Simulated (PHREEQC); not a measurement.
0.01 g of hydrous ferric oxide (600 m²/g; 0.2 weak and 0.005 strong sites per Fe, Dzombak-Morel constants, diffuse double layer) in 1 kg of water with 0.005 mol/kgw of an inert sodium salt and 1.4e-07 mol/kgw H3BO3, at 25 °C; the pH is set by adding NaOH or the inert anion's acid. O2 is buffered at 0.21 atm. No CO2 enters from the air. Precipitation was switched off in this run.

Base run: PHREEQC, ion-association model, wateq4f.dat. Each further column changes one thing. The table gives surface charge σ (C/m²).

| pH | base | background salt from 0.005 to 0.0005 mol/kgw | oxide from 0.01 to 0.05 g/kgw | 3.4e-06 mol/kgw CdCl2 added |
|---|---|---|---|---|
| 3 | 0.302 | ___ | 0.302 | 0.302 |
| 3.5 | 0.242 | 0.152 | 0.242 | 0.242 |
| 4 | 0.182 | ___ | 0.182 | 0.182 |
| 4.5 | 0.131 | ___ | 0.131 | 0.131 |
| 5 | 0.090 | 0.038 | 0.090 | 0.090 |
| 5.5 | 0.059 | 0.023 | 0.059 | 0.060 |
| 6 | 0.037 | 0.014 | 0.038 | 0.038 |
| 6.5 | 0.023 | ___ | 0.023 | 0.023 |
| 7 | 0.013 | ___ | 0.013 | 0.013 |
| 7.5 | 0.006 | 0.002 | 0.006 | 0.007 |
| 8 | 0.001 | 0.000 | 0.001 | 0.002 |
| 8.5 | -0.004 | -0.001 | -0.004 | -0.001 |
| 9 | -0.009 | -0.003 | -0.009 | -0.006 |

### Question
Complete the blanks.

### Answer

- 3, background salt from 0.005 to 0.0005 mol/kgw: 0.237
- 4, background salt from 0.005 to 0.0005 mol/kgw: 0.096
- 4.5, background salt from 0.005 to 0.0005 mol/kgw: 0.061
- 6.5, background salt from 0.005 to 0.0005 mol/kgw: 0.008
- 7, background salt from 0.005 to 0.0005 mol/kgw: 0.004

The oxide is taken as insoluble; below pH 4 it would dissolve.
